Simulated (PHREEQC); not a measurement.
Dissolve 0.001 mol Cu(NO3)2, 5.2e-05 mol HBF4 and 0.025 mol NaCl per kg of water at 2.7 °C. Closed to the air; pH follows from the charge balance.

Equilibrium calculation in PHREEQC: ion-association model, wateq4f.dat.

Problem. Give the saturation index SI = log(IAP/K) of Tenorite (CuO), Halite (NaCl), Cu(OH)2 (Cu(OH)2), Atacamite (Cu2(OH)3Cl), before anything precipitates. Which could form?

Solution. Tenorite -4.19; Halite -4.87; Cu(OH)2 -5.21; Atacamite -5.25. All of them are undersaturated. (pH 3.79.)

At this temperature some constants are extrapolated from 25 °C, and those without enthalpy data are left unchanged. Real BF4- forms and hydrolyses slowly; the run takes it at equilibrium.
